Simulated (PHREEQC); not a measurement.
PHREEQC input (ion-association model, wateq4f.dat):

```
SOLUTION 1
  temp 25
  units mol/kgw
  pH 7 charge
  N(-3) 0.00073
  C(4) 5.2e-07
  K 1.04e-06
END
```

Output:

```
Initial solution 1.

-----------------------------Solution composition------------------------------

	Elements           Molality       Moles

	C(4)              5.200e-07   5.200e-07
	K                 1.040e-06   1.040e-06
	N(-3)             7.300e-04   7.300e-04

----------------------------Description of solution----------------------------

                                       pH  =  10.020      Charge balance
                                       pe  =   4.000
                        Activity of water  =   1.000
                 Ionic strength (mol/kgw)  =   1.070e-04
                       Mass of water (kg)  =   1.000e+00
                 Total alkalinity (eq/kg)  =   7.310e-04
                       Total CO2 (mol/kg)  =   5.200e-07
                       Temperature (°C)  =  25.00
                  Electrical balance (eq)  =   7.421e-14
 Percent error, 100*(Cat-|An|)/(Cat+|An|)  =   0.00
                               Iterations  =   7
                                  Total H  = 1.110148e+02
                                  Total O  = 5.550632e+01

----------------------------Distribution of species----------------------------

                                               Log       Log       Log    mole V
   Species          Molality    Activity  Molality  Activity     Gamma  cm³/mol

   OH-             1.061e-04   1.049e-04    -3.974    -3.979    -0.005     (0)
   H+              9.658e-11   9.545e-11   -10.015   -10.020    -0.005      0.00
   H2O             5.551e+01   1.000e+00     1.744    -0.000     0.000     18.07
C(4)          5.200e-07
   HCO3-           3.445e-07   3.404e-07    -6.463    -6.468    -0.005     (0)
   CO3-2           1.754e-07   1.673e-07    -6.756    -6.777    -0.021     (0)
   CO2             7.305e-11   7.305e-11   -10.136   -10.136     0.000     (0)
H(0)          1.290e-31
   H2              6.449e-32   6.449e-32   -31.190   -31.190     0.000     (0)
K             1.040e-06
   K+              1.040e-06   1.028e-06    -5.983    -5.988    -0.005     (0)
N(-3)         7.300e-04
   NH3             6.242e-04   6.242e-04    -3.205    -3.205     0.000     (0)
   NH4+            1.058e-04   1.045e-04    -3.975    -3.981    -0.005     (0)
O(0)          2.004e-30
   O2              1.002e-30   1.002e-30   -29.999   -29.999     0.000     (0)

------------------------------Saturation indices-------------------------------

  Phase               SI** log IAP   log K(298 K,   1 atm)

  CO2(g)           -8.67    -10.14   -1.47  CO2
  H2(g)           -28.04    -31.19   -3.15  H2
  H2O(g)           -1.51     -0.00    1.51  H2O
  NH3(g)           -4.97     -3.20    1.77  NH3
  O2(g)           -27.11    -30.00   -2.89  O2

**For a gas, SI = log10(fugacity). Fugacity = pressure * phi / 1 atm.
  For ideal gases, phi = 1.
```

This is a speciation only: nothing precipitates in the calculation. Rows of some solids may be left out of the saturation table. The pe isn't typed and stays at its default of 4, so the indices of metals, sulfur and redox gases mean little.
